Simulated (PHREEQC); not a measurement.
Reverse-osmosis reject (model solution)

A made-up water analysis in mg/kgw, 20 °C, pH 6.39:

| constituent | mg/kgw |
|---|---|
| Na | 2430 |
| K | 930 |
| Ca | 58.8 |
| Mg | 569 |
| Cl | 4810 |
| S(6) as SO4 | 2080 |
| Alkalinity as HCO3 | 1.56e-06 |
| Br | 5.61 |
| Ba | 2.75 |
| Fe(2) | 110 |
| B | 0.507 |

Valence states are taken as typed.

Computed with PHREEQC (ion-association model, phreeqc.dat).

Precipitation was switched off in this run.

### Question
What ionic strength, charge-balance error does the model give?

### Answer
ionic strength 0.202 mol/kgw; charge-balance error 1.2 %.

### Question
In which forms is Mg present?

### Answer
Mg+2 79 %, MgSO4 21 % of the Mg.

Saturation is exceeded, for instance for Barite; the values hold only as long as no solid forms. Species that the database lacks are ignored.
